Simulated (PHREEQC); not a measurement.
Part of a PHREEQC output (ion-association model, phreeqc.dat) (species under 1e-09 mol/kgw left out):

```
Initial solution 1.

-----------------------------Solution composition------------------------------

	Elements           Molality       Moles

	F                 1.159e-02   1.159e-02
	K                 7.200e-03   7.200e-03
	P                 1.600e-03   1.600e-03
	Si                8.100e-05   8.100e-05

----------------------------Description of solution----------------------------

                                       pH  =   3.563      Charge balance
                                       pe  =   4.000
    Specific Conductance (µS/cm,  71°C)  = 2079
                        Density (g/cm³)  =   0.97765
                               Volume (L)  =   1.02354
                        Activity of water  =   1.000
                 Ionic strength (mol/kgw)  =   7.569e-03
                       Mass of water (kg)  =   1.000e+00
                 Total alkalinity (eq/kg)  =  -5.986e-03
                       Temperature (°C)  =  71.00
                  Electrical balance (eq)  =  -9.044e-16
 Percent error, 100*(Cat-|An|)/(Cat+|An|)  =  -0.00
                               Iterations  =  10
                                  Total H  = 1.110214e+02
                                  Total O  = 5.551266e+01

----------------------------Distribution of species----------------------------

                                               Log       Log       Log    mole V
   Species          Molality    Activity  Molality  Activity     Gamma  cm³/mol

   H+              2.992e-04   2.738e-04    -3.524    -3.563    -0.039      0.00
   H2O             5.551e+01   9.997e-01     1.744    -0.000     0.000     18.44
F             1.159e-02
   F-              5.718e-03   5.166e-03    -2.243    -2.287    -0.044     -2.15
   HF              5.190e-03   5.199e-03    -2.285    -2.284     0.001     13.76
   HF2-            1.297e-04   1.174e-04    -3.887    -3.930    -0.044     22.55
   SiF6-2          6.962e-05   4.709e-05    -4.157    -4.327    -0.170     42.77
K             7.200e-03
   K+              7.200e-03   6.506e-03    -2.143    -2.187    -0.044      9.92
   KHPO4-          5.432e-09   4.931e-09    -8.265    -8.307    -0.042     35.78
P             1.600e-03
   H2PO4-          1.511e-03   1.371e-03    -2.821    -2.863    -0.042     31.83
   H3PO4           8.875e-05   8.891e-05    -4.052    -4.051     0.001     48.91
   HPO4-2          5.747e-07   3.887e-07    -6.241    -6.410    -0.170      3.99
   KHPO4-          5.432e-09   4.931e-09    -8.265    -8.307    -0.042     35.78
Si            8.100e-05
   SiF6-2          6.962e-05   4.709e-05    -4.157    -4.327    -0.170     42.77
   H4SiO4          1.138e-05   1.140e-05    -4.944    -4.943     0.001     49.66

------------------------------Saturation indices-------------------------------

  Phase               SI** log IAP   log K(344 K,   1 atm)

  Chalcedony       -1.85     -4.94   -3.09  SiO2
  H2(g)           -15.31    -18.45   -3.14  H2
  H2O(g)           -0.50     -0.00    0.50  H2O
  O2(g)           -39.53    -42.62   -3.09  O2
  Quartz           -1.55     -4.94   -3.39  SiO2
  SiO2(a)          -2.56     -4.94   -2.38  SiO2

**For a gas, SI = log10(fugacity). Fugacity = pressure * phi / 1 atm.
  For ideal gases, phi = 1.
```

Q: What share of the P does its main species hold, and what mean charge does dissolved P carry?

A: H2PO4- holds 94 % of the P; over all its species the charge per P is -0.94.

This is a speciation only: nothing precipitates in the calculation. Constants without temperature data keep their 25 °C values here. SiF6-2 is the database's only silicon fluoride. Rows of some solids may be left out of the saturation table. The pe isn't typed and stays at its default of 4, so the indices of metals, sulfur and redox gases mean little. Solids whose constants lack an enthalpy keep their 25 °C log K in the table.
